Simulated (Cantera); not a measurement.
What does this Cantera script print?

```python
import numpy as np
import cantera as ct

gas_names = """
    NbO2 H2O H2O2
""".split()
cond_names = """
    Nb(cr) Nb(L) NbO(s) NbO(L)
""".split()


# ... load() reads the species with a 1 bar reference pressure and builds the phases ...
species = {s.name: s for s in load("nasa_gas.yaml", gas_names) + load("nasa_condensed.yaml", cond_names)}
# Each term lists the table entries of one substance; the one whose range holds T is used.
reactions = {
    'NbO2(g) + 2 H2O(g) = 2 H2O2(g) + Nb':
        [(-1, ['NbO2']), (-2, ['H2O']), (2, ['H2O2']), (1, ['Nb(cr)', 'Nb(L)'])],
    'H2O2(g) + Nb = H2O(g) + NbO':
        [(-1, ['H2O2']), (-1, ['Nb(cr)', 'Nb(L)']), (1, ['H2O']), (1, ['NbO(s)', 'NbO(L)'])],
}


def pick(names, T):
    return next(species[n] for n in names if species[n].thermo.min_temp <= T <= species[n].thermo.max_temp)


results = []
for label, terms in reactions.items():
    print(label)
    print("     T/K   dH/kJ  dS/(J/K)   dG/kJ   log10 K")
    for T in [300, 2048, 2148, 2248, 2348, 2448, 2548, 2648, 2748, 2848]:
        used = [(nu, pick(names, T)) for nu, names in terms]
        dH = sum(nu * s.thermo.h(T) for nu, s in used) / 1e6
        dS = sum(nu * s.thermo.s(T) for nu, s in used) / 1e3
        dG = dH - T * dS / 1e3
        logK = -dG * 1e6 / (ct.gas_constant * T * np.log(10))
        results.append((label, T, dH, dS, dG, logK, [s.name for _, s in used]))
        print(f"{T:8g} {dH:8.1f} {dS:8.1f} {dG:8.1f} {logK:8.2f}")
```

It prints:

```
NbO2(g) + 2 H2O(g) = 2 H2O2(g) + Nb
     T/K   dH/kJ  dS/(J/K)   dG/kJ   log10 K
     300    411.0   -145.1    454.5   -79.14
    2048    435.2   -124.7    690.5   -17.61
    2148    437.3   -123.7    703.0   -17.09
    2248    439.5   -122.7    715.3   -16.62
    2348    441.7   -121.7    727.5   -16.18
    2448    444.1   -120.7    739.6   -15.78
    2548    446.6   -119.7    751.6   -15.41
    2648    449.3   -118.7    763.6   -15.06
    2748    452.1   -117.6    775.4   -14.74
    2848    481.0   -107.1    786.1   -14.42
H2O2(g) + Nb = H2O(g) + NbO
     T/K   dH/kJ  dS/(J/K)   dG/kJ   log10 K
     300   -525.2    -36.1   -514.3    89.55
    2048   -518.3    -27.9   -461.2    11.76
    2148   -517.8    -27.6   -458.4    11.15
    2248   -431.9     11.2   -457.1    10.62
    2348   -431.4     11.4   -458.3    10.19
    2448   -431.1     11.6   -459.4     9.80
    2548   -430.9     11.6   -460.6     9.44
    2648   -430.9     11.7   -461.7     9.11
    2748   -431.1     11.6   -462.9     8.80
    2848   -457.2      2.1   -463.1     8.49
```

Source: NASA polynomial tables (part measured, part estimated), evaluated in Cantera. NbO: taken at fixed stoichiometry. Condensed species are held in their standard states even where they would react or evaporate.
